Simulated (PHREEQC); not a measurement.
Part of a PHREEQC output (ion-association model, wateq4f.dat) (species under 1e-09 mol/kgw left out):

```
Initial solution 1.

-----------------------------Solution composition------------------------------

	Elements           Molality       Moles

	Ca                2.238e-03   2.238e-03
	Cl                5.502e-03   5.502e-03  Charge balance
	K                 2.196e-04   2.196e-04
	Mg                4.580e-03   4.580e-03
	Na                2.601e-02   2.601e-02
	Ni                4.648e-05   4.648e-05
	P                 5.017e-05   5.017e-05
	S(6)              2.297e-02   2.297e-02

----------------------------Description of solution----------------------------

                                       pH  =   2.370
                                       pe  =  12.100
                        Activity of water  =   0.999
                 Ionic strength (mol/kgw)  =   5.306e-02
                       Mass of water (kg)  =   1.000e+00
                 Total alkalinity (eq/kg)  =  -1.155e-02
                       Temperature (°C)  =  60.00
                  Electrical balance (eq)  =   1.516e-15
 Percent error, 100*(Cat-|An|)/(Cat+|An|)  =   0.00
                               Iterations  =  10
                                  Total H  = 1.110241e+02
                                  Total O  = 5.559831e+01

----------------------------Distribution of species----------------------------

                                               Log       Log       Log    mole V
   Species          Molality    Activity  Molality  Activity     Gamma  cm³/mol

   H+              5.061e-03   4.266e-03    -2.296    -2.370    -0.074      0.00
   H2O             5.551e+01   9.989e-01     1.744    -0.000     0.000     18.32
Ca            2.238e-03
   Ca+2            1.353e-03   5.984e-04    -2.869    -3.223    -0.354     (0)
   CaSO4           8.376e-04   8.479e-04    -3.077    -3.072     0.005     (0)
   CaHSO4+         4.618e-05   3.724e-05    -4.336    -4.429    -0.094     (0)
   CaH2PO4+        7.722e-07   6.294e-07    -6.112    -6.201    -0.089     (0)
Cl            5.502e-03
   Cl-             5.502e-03   4.388e-03    -2.259    -2.358    -0.098     (0)
   NiCl+           1.709e-07   1.378e-07    -6.767    -6.861    -0.094     (0)
   NiCl2           2.169e-09   2.195e-09    -8.664    -8.658     0.005     (0)
K             2.196e-04
   K+              2.066e-04   1.648e-04    -3.685    -3.783    -0.098     (0)
   KSO4-           1.300e-05   1.060e-05    -4.886    -4.975    -0.089     (0)
Mg            4.580e-03
   MgSO4           2.543e-03   2.574e-03    -2.595    -2.589     0.005     (0)
   Mg+2            2.035e-03   9.247e-04    -2.691    -3.034    -0.343     (0)
   MgH2PO4+        1.520e-06   1.239e-06    -5.818    -5.907    -0.089     (0)
Na            2.601e-02
   Na+             2.520e-02   2.038e-02    -1.599    -1.691    -0.092     (0)
   NaSO4-          8.101e-04   6.603e-04    -3.091    -3.180    -0.089     (0)
Ni            4.648e-05
   Ni+2            2.958e-05   1.250e-05    -4.529    -4.903    -0.374     (0)
   NiSO4           1.671e-05   1.692e-05    -4.777    -4.772     0.005     (0)
   NiCl+           1.709e-07   1.378e-07    -6.767    -6.861    -0.094     (0)
   Ni(SO4)2-2      8.702e-09   3.678e-09    -8.060    -8.434    -0.374     (0)
   NiCl2           2.169e-09   2.195e-09    -8.664    -8.658     0.005     (0)
P             5.017e-05
   H2PO4-          2.760e-05   2.250e-05    -4.559    -4.648    -0.089     (0)
   H3PO4           2.028e-05   2.053e-05    -4.693    -4.688     0.005     (0)
   MgH2PO4+        1.520e-06   1.239e-06    -5.818    -5.907    -0.089     (0)
   CaH2PO4+        7.722e-07   6.294e-07    -6.112    -6.201    -0.089     (0)
S(6)          2.297e-02
   SO4-2           1.229e-02   5.300e-03    -1.910    -2.276    -0.365     (0)
   HSO4-           6.418e-03   5.176e-03    -2.193    -2.286    -0.093     (0)
   MgSO4           2.543e-03   2.574e-03    -2.595    -2.589     0.005     (0)
   CaSO4           8.376e-04   8.479e-04    -3.077    -3.072     0.005     (0)
   NaSO4-          8.101e-04   6.603e-04    -3.091    -3.180    -0.089     (0)
   CaHSO4+         4.618e-05   3.724e-05    -4.336    -4.429    -0.094     (0)
   NiSO4           1.671e-05   1.692e-05    -4.777    -4.772     0.005     (0)
   KSO4-           1.300e-05   1.060e-05    -4.886    -4.975    -0.089     (0)
   Ni(SO4)2-2      8.702e-09   3.678e-09    -8.060    -8.434    -0.374     (0)

------------------------------Saturation indices-------------------------------

  Phase               SI** log IAP   log K(333 K,   1 atm)

  Brucite         -13.05      1.71   14.75  Mg(OH)2
  Bunsenite       -10.77     -0.16   10.61  NiO
  Epsomite         -3.39     -5.31   -1.92  MgSO4:7H2O
  Gypsum           -0.85     -5.50   -4.65  CaSO4:2H2O
  H2(g)           -28.94    -32.23   -3.29  H2
  H2O(g)           -0.70     -0.00    0.70  H2O
  Halite           -5.70     -4.05    1.65  NaCl
  Hydroxyapatite  -28.66    -34.86   -6.21  Ca5(PO4)3OH
  Mirabilite       -6.01     -5.66    0.35  Na2SO4:10H2O
  Morenosite       -5.05     -7.18   -2.13  NiSO4:7H2O
  Ni(OH)2         -13.31     -0.16   13.14  Ni(OH)2
  Ni3(PO4)2       -21.63    -52.93  -31.30  Ni3(PO4)2
  Ni4(OH)6SO4     -39.67     -7.67   32.00  Ni4(OH)6SO4
  O2(g)           -14.76    -17.82   -3.06  O2
  Portlandite     -18.90      1.52   20.41  Ca(OH)2
  Retgersite       -5.23     -7.18   -1.96  NiSO4:6H2O
  Thenardite       -5.43     -5.66   -0.22  Na2SO4

**For a gas, SI = log10(fugacity). Fugacity = pressure * phi / 1 atm.
  For ideal gases, phi = 1.
```

**Question.** What share of the K does its main species hold, and what mean charge does dissolved K carry?

**Answer.** K+ holds 94 % of the K; over all its species the charge per K is 0.88.

Precipitation was switched off in this run. Complexes and solids missing from the database can't appear. H3PO4, which wateq4f.dat lacks, is added to it with the constant of phreeqc.dat. Away from 25 °C the constants follow the database's enthalpies or fits; those with neither stay at their 25 °C values. The database has no phosphate complexes of Ni. Rows of some solids may be left out of the saturation table. Solids whose constants lack an enthalpy keep their 25 °C log K in the table.
